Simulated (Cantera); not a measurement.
Source: NASA polynomial tables (part measured, part estimated), evaluated in Cantera. Values are per mole of reaction as written; species without (g) are pure solids or liquids, kept so even where they would boil at 1 bar.

2 NO(g) + 6 Li(g) ⇌ O₂(g) + 2 Li₃N, with ΔH° = -1467.4 kJ and ΔS° = -923.7 J/K at 300 K.

Problem. How far is the shortcut ΔG° ≈ ΔH°(300 K) − T·ΔS°(300 K) from the full temperature-dependent value at 823, 873, 923, 973, 1023, 1073 K?

Solution. 
| T (K) | shortcut (kJ) | full (kJ) | difference (kJ) | difference in log10 K |
|---|---|---|---|---|
| 823 | -707.2 | -715.6 | 8.4 | -0.53 |
| 873 | -661.0 | -671.6 | 10.6 | -0.64 |
| 923 | -614.8 | -628.0 | 13.2 | -0.74 |
| 973 | -568.6 | -584.6 | 16.0 | -0.86 |
| 1023 | -522.4 | -541.6 | 19.1 | -0.98 |
| 1073 | -476.3 | -498.8 | 22.6 | -1.10 |
The shortcut ignores the heat-capacity change of the reaction.
